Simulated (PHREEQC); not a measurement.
Make-up at 25 °C: 0.0012 mol SrCl2, 3.4e-05 mol NaF and 0.00011 mol MgSO4 per kg of water. Closed to the air; pH follows from the charge balance.

Equilibrium calculation in PHREEQC: ion-association model, wateq4f.dat.

Each row changes one thing in this solution. This is a speciation only: nothing precipitates in the calculation.

```csv
case,pH,ionic strength (mol/kgw),SO4-2 (mol/kgw),MgSO4 (mol/kgw),NaSO4- (mol/kgw),HF (mol/kgw),SI of Epsomite (MgSO4:7H2O),SI of Brucite (Mg(OH)2)
as made,7.00,0.00402,9.56e-5,1.42e-6,1.24e-8,4.71e-9,-6.08,-6.92
NaF from 3.4e-05 to 3.06e-05 mol/kgw,7.00,___,9.56e-5,1.42e-6,1.12e-8,4.25e-9,-6.08,-6.92
1.8e-05 mol/kgw CaSO4 added,7.00,0.00408,0.000111,1.64e-6,1.44e-8,4.70e-9,-6.01,-6.92
0.00043 mol/kgw Cu(NO3)2 added,5.50,0.00529,9.27e-5,1.29e-6,1.16e-8,1.46e-7,-6.12,-9.93
SrCl2 replaced by CdCl2 at the same molality,6.44,___,9.25e-5,1.41e-6,1.21e-8,1.69e-8,-6.08,-8.03
0.00072 mol/kgw Ni(NO3)2 added,6.55,___,9.12e-5,1.22e-6,1.12e-8,1.28e-8,-6.15,-7.83
0.00031 mol/kgw CsI added,7.00,0.00433,9.59e-5,1.40e-6,___,4.70e-9,-6.08,-6.92
SrCl2 from 0.0012 to 0.0024 mol/kgw,7.00,0.00759,8.87e-5,1.11e-6,1.05e-8,___,-6.18,-6.96
```

**Question.** Complete the blanks.

**Answer.** 
- NaF from 3.4e-05 to 3.06e-05 mol/kgw, ionic strength (mol/kgw): 0.00401
- SrCl2 replaced by CdCl2 at the same molality, ionic strength (mol/kgw): 0.00367
- 0.00072 mol/kgw Ni(NO3)2 added, ionic strength (mol/kgw): 0.00615
- 0.00031 mol/kgw CsI added, NaSO4- (mol/kgw): 1.23e-8
- SrCl2 from 0.0012 to 0.0024 mol/kgw, HF (mol/kgw): 4.62e-9

Species that the database lacks are ignored.
